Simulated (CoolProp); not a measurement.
The fluid at 293.15 K and 0.706 MPa expands adiabatically to 0.0472 MPa with isentropic efficiency 0.9. The same conditions are run with several fluids, on thermodynamics alone (safety and materials aside).

Computed with CoolProp (reference Helmholtz-energy equation of state of each fluid (hydrogen sulfide: Lemmon 2006; CH2F2 (R32): Tillner-Roth 1997; R1123: Akasaka 2020; nitrogen: Span 2000)).

| fluid | work (kJ/kg) | final temperature (K) | final phase | final density (kg/m³) |
|---|---|---|---|---|
| hydrogen sulfide | … | 198.9 | two-phase, vapour fraction 0.919 | 1.07 |
| CH2F2 (R32) | 83.9 | 207.6 | two-phase, vapour fraction 0.919 | 1.59 |
| R1123 | 57.2 | 206.8 | gas | … |
| nitrogen | 147 | 150.6 | gas | … |

**Question.** Some entries are withheld; supply them.

**Answer.** 
- hydrogen sulfide, work (kJ/kg): 128
- R1123, final density (kg/m³): 2.29
- nitrogen, final density (kg/m³): 1.06
